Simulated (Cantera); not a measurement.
A Cantera script and what it prints.

```python
import numpy as np
import cantera as ct

gas_names = """
    C CF CF2 CF3 CF4 CH CHF3 CH2 CH2F2 CH3 CH3F CH4 C2 C2F2 C2F4 C2H C2HF C2H2,acetylene C2H2,vinylidene
    C2H3,vinyl C2H4 C2H5 C2H6 C3 C3H3,propargyl C3H4,allene C3H4,propyne C3H4,cyclo- C3H5,allyl
    C3H6,propylene C3H6,cyclo- C3H7,n-propyl C3H7,i-propyl C3H8 C4 C4H2 C4H4,1,3-cyclo- C4H6,butadiene
    C4H6,2-butyne C4H6,cyclo- C4H8,1-butene C4H8,cis2-buten C4H8,tr2-butene C4H8,isobutene C4H8,cyclo-
    C4H9,n-butyl C4H9,i-butyl C4H9,s-butyl C4H9,t-butyl C4H10,isobutane C4H10,n-butane C5 C5H6,1,3cyclo-
    C5H8,cyclo- C5H10,1-pentene C5H10,cyclo- C5H11,pentyl C5H11,t-pentyl C5H12,n-pentane C5H12,i-pentane
    CH3C(CH3)2CH3 C6H2 C6H5,phenyl C6H6 C6H10,cyclo- C6H12,1-hexene C6H12,cyclo- C6H13,n-hexyl
    C7H7,benzyl C7H8 C7H14,1-heptene C7H15,n-heptyl C7H16,n-heptane C8H8,styrene C8H10,ethylbenz
    C8H16,1-octene C8H17,n-octyl C8H18,isooctane C8H18,n-octane C9H19,n-nonyl C10H8,naphthale
    C10H21,n-decyl C12H9,o-bipheny C12H10,bipheny F F2 H HF H2 H2F2 H3F3 H4F4 H5F5 H6F6 H7F7
""".split()
cond_names = """
    C(gr) C6H6(L) C7H8(L) C8H18(L),n-octa
""".split()


def load(file, names, dense=False):
    # The tables refer to 1 bar. Condensed volumes are neglected.
    table = {s.name: s for s in ct.Species.list_from_file(file)}
    out = []
    for n in names:
        d = dict(table[n].input_data)
        d["thermo"] = dict(d["thermo"], **{"reference-pressure": 1e5})
        if dense:
            d["equation-of-state"] = {"model": "constant-volume", "density": "1e6 g/cm^3"}
        out.append(ct.Species.from_dict(d))
    return out


gas = ct.Solution(thermo="ideal-gas", species=load("nasa_gas.yaml", gas_names))
cond = {s.name: ct.Solution(thermo="fixed-stoichiometry", species=[s], name=s.name)
        for s in load("nasa_condensed.yaml", cond_names, dense=True)}
atoms = {
    'c-C4F8': {'C': 4, 'F': 8},
    'H2': {'H': 2},
}
top_T = {'C(gr)': 4500}  # K; cautious upper limits of use, not melting points


def equilibrate(T, P, feed):
    n = {}
    for name, mol in feed.items():
        for a, k in atoms[name].items():
            n[a] = n.get(a, 0.0) + k * mol
    gas.TPX = T, P, n
    mass = sum(n.values()) * gas.mean_molecular_weight
    gas.equilibrate("TP")
    valid = [c for c in cond.values() if c.min_temp <= T <= top_T.get(c.name, c.max_temp)]
    mix = ct.Mixture([(gas, mass / gas.mean_molecular_weight)] + [(c, 0.0) for c in valid])
    mix.T, mix.P = T, P
    mix.equilibrate("TP", solver="vcs", rtol=1e-11, max_steps=5000)
    return mix


results = []
feed = {'c-C4F8': 1, 'H2': 0.39}  # mol
P = 630  # Pa
for T in [1123, 1223, 1323, 1423, 1523, 1623, 1723, 1823, 1923]:
    mix = equilibrate(T, P, feed)
    results.append((T, P, feed, dict(zip(mix.species_names, mix.species_moles))))
    x = sorted(zip(gas.X, gas.species_names), reverse=True)
    print(f"T = {T:g} K  P = {P:g} Pa  gas = {mix.phase_moles(0):.4g} mol")
    print("   x: " + "  ".join(f"{s} {v:.3e}" for v, s in x if v > 1e-06))
    print("   condensed (mol): " + ("  ".join(f"{mix.phase(i).name} {mix.phase_moles(i):.4g}"
          for i in range(1, mix.n_phases) if mix.phase_moles(i) > 1e-12) or "none"))
```

Output:

```
T = 1123 K  P = 630 Pa  gas = 2.585 mol
   x: CF4 6.983e-01  HF 3.017e-01
   condensed (mol): C(gr) 2.195
T = 1223 K  P = 630 Pa  gas = 2.585 mol
   x: CF4 6.983e-01  HF 3.017e-01  CF2 2.765e-06  CF3 1.371e-06
   condensed (mol): C(gr) 2.195
T = 1323 K  P = 630 Pa  gas = 2.585 mol
   x: CF4 6.982e-01  HF 3.017e-01  CF2 2.232e-05  CF3 7.441e-06  F 2.705e-06
   condensed (mol): C(gr) 2.195
T = 1423 K  P = 630 Pa  gas = 2.585 mol
   x: CF4 6.981e-01  HF 3.017e-01  CF2 1.337e-04  CF3 3.177e-05  F 2.042e-05
   condensed (mol): C(gr) 2.195
T = 1523 K  P = 630 Pa  gas = 2.586 mol
   x: CF4 6.975e-01  HF 3.016e-01  CF2 6.306e-04  F 1.183e-04  CF3 1.118e-04
   condensed (mol): C(gr) 2.194
T = 1623 K  P = 630 Pa  gas = 2.589 mol
   x: CF4 6.954e-01  HF 3.012e-01  CF2 2.445e-03  F 5.517e-04  CF3 3.359e-04  CHF3 1.144e-06
   condensed (mol): C(gr) 2.192
T = 1723 K  P = 630 Pa  gas = 2.6 mol
   x: CF4 6.889e-01  HF 3.000e-01  CF2 8.044e-03  F 2.150e-03  CF3 8.819e-04  CF 2.015e-06  CHF3 1.369e-06
   condensed (mol): C(gr) 2.185
T = 1823 K  P = 630 Pa  gas = 2.631 mol
   x: CF4 6.713e-01  HF 2.965e-01  CF2 2.295e-02  F 7.185e-03  CF3 2.053e-03  CF 1.272e-05  CHF3 1.581e-06
   condensed (mol): C(gr) 2.168
T = 1923 K  P = 630 Pa  gas = 2.708 mol
   x: CF4 6.293e-01  HF 2.880e-01  CF2 5.737e-02  F 2.097e-02  CF3 4.236e-03  CF 6.549e-05  C2F4 1.932e-06  CHF3 1.731e-06
   condensed (mol): C(gr) 2.129
```

Equilibrium computed with Cantera from the NASA thermochemical tables; the gas is ideal and each condensed phase is pure. The feed counts by its element totals alone. Gases not in the tables: C2F6 and larger saturated fluorocarbons.
